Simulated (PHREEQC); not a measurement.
Solution (25 °C): 0.0006 mol/kgw Na2S, 0.0017 mol/kgw H3AsO3 and 0.0075 mol/kgw (NH4)2HPO4. Closed to the air; pH follows from the charge balance.

All values are PHREEQC results (ion-association model, wateq4f.dat), not measurements.

Precipitation was switched off in this run.

Q: Order these As species by the share of As that they hold, largest first: AsS(OH)(HS)-, H3AsO3, H2AsO3-.

A: H3AsO3 (72 %), AsS(OH)(HS)- (17 %), H2AsO3- (10 %)

The pH is 8.23 and the ionic strength 0.0221 mol/kgw. Examples of supersaturated solids here: Orpiment (slow to form). Others may be too. H3PO4, which wateq4f.dat lacks, is added to it with the constant of phreeqc.dat. The polysulfide entries of wateq4f.dat were taken out for this run.
